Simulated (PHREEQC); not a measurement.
PHREEQC input (ion-association model, phreeqc.dat):

```
SOLUTION 1
  temp 25
  units mol/kgw
  pH 7 charge
  F 0.16426
  N(-3) 0.03013
  Si 0.015
  P 0.006
END
```

Output:

```
Initial solution 1.

-----------------------------Solution composition------------------------------

	Elements           Molality       Moles

	F                 1.643e-01   1.643e-01
	N(-3)             3.013e-02   3.013e-02
	P                 6.000e-03   6.000e-03
	Si                1.500e-02   1.500e-02

----------------------------Description of solution----------------------------

                                       pH  =   2.051      Charge balance
                                       pe  =   4.000
    Specific Conductance (µS/cm,  25°C)  = 5474
                        Density (g/cm³)  =   0.99950
                               Volume (L)  =   1.00525
                        Activity of water  =   0.998
                 Ionic strength (mol/kgw)  =   5.559e-02
                       Mass of water (kg)  =   1.000e+00
                 Total alkalinity (eq/kg)  =  -1.401e-01
                       Temperature (°C)  =  25.00
                  Electrical balance (eq)  =   5.934e-13
 Percent error, 100*(Cat-|An|)/(Cat+|An|)  =   0.00
                               Iterations  =  11
                                  Total H  = 1.112251e+02
                                  Total O  = 5.553022e+01

----------------------------Distribution of species----------------------------

                                               Log       Log       Log    mole V
   Species          Molality    Activity  Molality  Activity     Gamma  cm³/mol

   H+              1.046e-02   8.885e-03    -1.980    -2.051    -0.071      0.00
   OH-             1.413e-12   1.137e-12   -11.850   -11.944    -0.095     -3.86
   H2O             5.551e+01   9.977e-01     1.744    -0.001     0.000     18.07
F             1.643e-01
   HF              6.505e-02   6.588e-02    -1.187    -1.181     0.006     12.50
   SiF6-2          1.500e-02   6.751e-03    -1.824    -2.171    -0.347     43.34
   F-              6.147e-03   4.944e-03    -2.211    -2.306    -0.095     -1.12
   HF2-            1.533e-03   1.250e-03    -2.814    -2.903    -0.089     22.25
H(0)          1.104e-15
   H2              5.518e-16   5.589e-16   -15.258   -15.253     0.006     28.61
N(-3)         3.013e-02
   NH4+            3.013e-02   2.389e-02    -1.521    -1.622    -0.101     18.12
   NH3             1.513e-09   1.532e-09    -8.820    -8.815     0.006     24.42
O(0)          0.000e+00
   O2              0.000e+00   0.000e+00   -61.882   -61.877     0.006     30.40
P             6.000e-03
   H3PO4           3.091e-03   3.131e-03    -2.510    -2.504     0.006     47.41
   H2PO4-          2.909e-03   2.393e-03    -2.536    -2.621    -0.085     33.46
   HPO4-2          3.716e-08   1.672e-08    -7.430    -7.777    -0.347      7.48
   PO4-3           5.687e-18   8.484e-19   -17.245   -18.071    -0.826    -21.56
Si            1.500e-02
   SiF6-2          1.500e-02   6.751e-03    -1.824    -2.171    -0.347     43.34
   H4SiO4          4.793e-11   4.855e-11   -10.319   -10.314     0.006     52.08
   H3SiO4-         9.952e-19   8.056e-19   -18.002   -18.094    -0.092     28.17
   H2SiO4-2        1.347e-29   6.167e-30   -28.871   -29.210    -0.339     (0)

------------------------------Saturation indices-------------------------------

  Phase               SI** log IAP   log K(298 K,   1 atm)

  Chalcedony       -6.76    -10.31   -3.55  SiO2
  H2(g)           -12.15    -15.25   -3.10  H2
  H2O(g)           -1.50     -0.00    1.50  H2O
  NH3(g)          -10.61     -8.81    1.80  NH3
  O2(g)           -58.98    -61.88   -2.89  O2
  Quartz           -6.33    -10.31   -3.98  SiO2
  SiO2(a)          -7.60    -10.31   -2.71  SiO2

**For a gas, SI = log10(fugacity). Fugacity = pressure * phi / 1 atm.
  For ideal gases, phi = 1.
```

Precipitation was switched off in this run. Species that the database lacks are ignored. SiF6-2 is the database's only silicon fluoride. Rows of some solids may be left out of the saturation table. The pe isn't typed and stays at its default of 4, so the indices of metals, sulfur and redox gases mean little. The printed conductance leaves out ions that have no diffusion coefficient in the database.
